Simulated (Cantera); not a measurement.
What does this Cantera script print?

```python
import numpy as np
import cantera as ct

gas = ct.Solution("gri30.yaml")
gas.TPX = 1375, 31000, {'C2H4': 1, 'O2': 8.57, 'N2': 32.2}
reactor = ct.IdealGasConstPressureReactor(gas, energy="on", clone=False)
net = ct.ReactorNet([reactor])
net.rtol, net.atol = 1e-08, 1e-16
show = ['C2H4', 'O2', 'CH2', 'CH4', 'N2O']
times = np.geomspace(8e-06, 9, 15)

steps = ct.SolutionArray(gas, extra=["t"])
rows = []
print(f"{'t/s':>10s}{'T/K':>9s}{'P/Pa':>11s}" + "".join(f"{s:>11s}" for s in show))
for t in times:
    while net.time < t:
        t_next = net.step()
        steps.append(gas.state, t=t_next)
    rows.append([np.interp(t, steps.t, y) for y in (steps.T, steps.P, *steps(*show).X.T)])
    print(f"{t:10.3e}{rows[-1][0]:9.1f}{rows[-1][1]:11.4g}" + "".join(f"{x:11.3e}" for x in rows[-1][2:]))
rate = np.gradient(steps.T, steps.t)
print("integrator steps:", len(steps.t))
if steps.T.max() > steps.T[0] + 200:
    print(f"time of steepest temperature rise: {steps.t[rate.argmax()]:.4e} s")
gas.TPX = 1375, 31000, {'C2H4': 1, 'O2': 8.57, 'N2': 32.2}
gas.equilibrate("HP")
print(f"equilibrium (HP): T = {gas.T:.1f} K  " + "  ".join(f"{s} {gas[s].X[0]:.3e}" for s in show))
```

Output:

```
       t/s      T/K       P/Pa       C2H4         O2        CH2        CH4        N2O
 8.000e-06   1375.0    3.1e+04  2.394e-02  2.052e-01  8.595e-17  1.135e-13  6.615e-15
 2.164e-05   1375.0    3.1e+04  2.394e-02  2.052e-01  8.918e-16  3.035e-12  1.808e-14
 5.855e-05   1375.0    3.1e+04  2.394e-02  2.052e-01  3.210e-14  1.728e-10  5.863e-14
 1.584e-04   1375.2    3.1e+04  2.384e-02  2.050e-01  5.259e-09  4.753e-07  2.465e-11
 4.285e-04   1850.7    3.1e+04  1.644e-22  1.299e-01  5.994e-17  2.249e-19  1.335e-07
 1.159e-03   1979.7    3.1e+04  4.024e-30  1.282e-01  2.374e-19  1.783e-20  1.569e-07
 3.136e-03   2095.8    3.1e+04  1.737e-31  1.303e-01  5.893e-20  2.476e-21  2.189e-07
 8.485e-03   2164.5    3.1e+04  4.461e-33  1.316e-01  6.309e-21  5.415e-22  2.659e-07
 2.296e-02   2180.5    3.1e+04  5.481e-33  1.318e-01  2.366e-21  3.230e-22  2.550e-07
 6.210e-02   2179.8    3.1e+04  9.675e-34  1.316e-01  2.271e-21  3.156e-22  2.544e-07
 1.680e-01   2177.4    3.1e+04  9.035e-34  1.310e-01  2.151e-21  3.035e-22  2.548e-07
 4.545e-01   2172.3    3.1e+04  7.806e-34  1.297e-01  1.914e-21  2.794e-22  2.588e-07
 1.230e+00   2166.1    3.1e+04  6.504e-34  1.282e-01  1.651e-21  2.521e-22  2.689e-07
 3.327e+00   2164.0    3.1e+04  6.113e-34  1.277e-01  1.570e-21  2.435e-22  2.736e-07
 9.000e+00   2164.0    3.1e+04  6.104e-34  1.277e-01  1.568e-21  2.433e-22  2.737e-07
integrator steps: 1737
time of steepest temperature rise: 2.5009e-04 s
equilibrium (HP): T = 2164.0 K  C2H4 8.230e-34  O2 1.277e-01  CH2 3.435e-21  CH4 3.873e-22  N2O 2.737e-07
```

Detailed kinetics in Cantera: GRI-Mech 3.0 (53 species, 325 reactions). GRI-Mech 3.0 was tuned for natural gas; its chemistry of ethylene as a main component is partial and can be far from experiment.
